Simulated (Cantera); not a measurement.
A perfectly stirred reactor is fed with C2H4 : O2 : N2 = 1 : 6.82 : 25.6 (molar parts), at 5.00 bar; it is adiabatic with a 598 K inlet, and is followed from long to short residence time, starting on the burning branch (τ in s: 0.43, 0.2, 0.096, 0.045, 0.021, 0.01, 0.0047, 0.0022, 0.0011, 0.0005, 0.00024, 0.00011, 5.2e-05).

Cantera simulation using GRI-Mech 3.0 (53 species, 325 reactions); the numbers are that mechanism's predictions, not measurements. GRI-Mech 3.0 was tuned for natural gas; its chemistry of ethylene as a main component is partial and can be far from experiment.

### Question
What does this change do: pressure from 5.00 bar to 1.00 bar?

### Answer
```csv
quantity,before,after
"blow-out, bracketed by the residence times tried","burning at 0.110 ms, out at 52.0 µs","burning at 0.240 ms, out at 0.110 ms"
x(C2H4) at τ = 0.430 s,1.40e-6,2.33e-6
x(O2) at τ = 0.430 s,0.114,0.114
x(NO) at τ = 0.430 s,1.55e-5,1.98e-5
x(OH) at τ = 0.430 s,0.000235,0.000580
x(H2O) at τ = 0.430 s,0.0597,0.0595
x(C2H4) at τ = 4.70 ms,2.77e-5,2.91e-5
x(O2) at τ = 4.70 ms,0.115,0.115
x(NO) at τ = 4.70 ms,8.51e-6,7.16e-6
x(OH) at τ = 4.70 ms,0.000776,0.00212
x(H2O) at τ = 4.70 ms,0.0593,0.0580
```
